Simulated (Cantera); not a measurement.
Feed: 1 mol SiC, 0.044 mol O₂, 38 mol H₂.

Method: chemical equilibrium by Gibbs-energy minimisation in Cantera with the NASA 1993 tables (ideal gas, pure condensed phases). Candidate condensed phases: C, C₆H₆, C₇H₈, C₈H₁₈, H₂O, Si, SiC, SiO₂; 123 gas species. Mutual solubility and eutectic melting of coexisting phases are not modelled. The tables hold silica as quartz up to 1696 K and as liquid above; real silica turns to tridymite and cristobalite and melts near 1996 K. The numbers say what is thermodynamically allowed, not how fast it happens.

What condenses at these points (T in K, P in Pa): (1573, 320); (2273, 42); (2273, 0.10); (1973, 42); (1573, 2400); (1673, 320); (1773, 5.6); (1373, 130000)?


| T (K) | P in Pa | condensed phases | Si condensed (%) |
|---|---|---|---|
| 1573 | 320 | SiC | 95.6 |
| 2273 | 42 | C | 0.0 |
| 2273 | 0.10 | gas only | 0.0 |
| 1973 | 42 | C + SiC | 83.7 |
| 1573 | 2400 | SiC | 95.6 |
| 1673 | 320 | SiC | 95.5 |
| 1773 | 5.6 | SiC | 91.2 |
| 1373 | 130000 | SiC + SiO₂ | 100.0 |
